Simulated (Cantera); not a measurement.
**NF3 + SO2 + N2 (abatement and gas-phase synthesis)**

Feed: 1 mol NF3, a varied amount of SO2, 27 mol N2, at 825 °C and 0.000230 bar.

Equilibrium computed with Cantera from the NASA thermochemical tables; the gas is ideal and each condensed phase is pure. Candidate condensed phases: S; 35 gas species. The tables' values for SOF2 are old estimates; treat these amounts as uncertain. Rates play no part.

From 0.01 mol SO2 to 0.77 mol SO2 nothing is condensed.

```tsv
n(SO2) (mol)	log p N2	log p F	log p SO2F2	log p O2	log p SF6	log p SF4	log p SOF2
0.01	-3.68	-4.65	-10.21	-7.12	-7.12	-9.76	-11.69
0.017	-3.68	-4.66	-9.72	-6.89	-6.89	-9.52	-11.32
0.03	-3.68	-4.67	-9.18	-6.65	-6.65	-9.25	-10.91
0.051	-3.68	-4.69	-8.65	-6.42	-6.42	-8.98	-10.49
0.087	-3.68	-4.72	-8.05	-6.18	-6.19	-8.69	-10.01
0.15	-3.67	-4.79	-7.34	-5.96	-5.96	-8.33	-9.41
0.26	-3.67	-4.90	-6.50	-5.77	-5.77	-7.91	-8.66
0.45	-3.67	-5.05	-5.80	-5.72	-5.72	-7.56	-7.99
0.77	-3.66	-5.23	-5.34	-5.84	-5.86	-7.34	-7.47
```
log p: log10 of the partial pressure in bar; nothing condenses.
